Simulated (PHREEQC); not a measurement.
Predominance of Mn at 25 °C: total Mn 6e-08 mol/kgw, S(6) 0.0075, C(4) 0.0014, in an inert sodium salt; pH is set by adding NaOH or an inert acid, and the ionic strength runs from 0.043 to 0.18 mol/kgw over the map. No CO2 enters from the air. The second axis is pe, inside the stability field of water, with full redox equilibrium; C(-4) is shut off; S(-2) is shut off. Only these solids could form: Rhodochrosite, Pyrochroite, Pyrolusite, Manganite, Hausmannite, Bixbyite.  Each point names the form that holds most of the Mn.

Equilibrium calculation in PHREEQC: ion-association model, wateq4f.dat.

Question: At pe = 2, how does the predominant form change with pH (grid from 1 to 13, step 1)?

Answer: Mn+2 at pH 1 to 8; MnCO3 (aq) at pH 9 to 10; Hausmannite (solid) at pH 11 to 12; Bixbyite (solid) at pH 13.

Question: At pe = 9.5, how does the predominant form change with pH (grid from 1 to 10, step 1)?

Answer: Mn+2 at pH 1 to 7; Pyrolusite (solid) at pH 8 to 10.

Phases and species missing from the database can't appear, and slow reactions may keep a real system off this map.
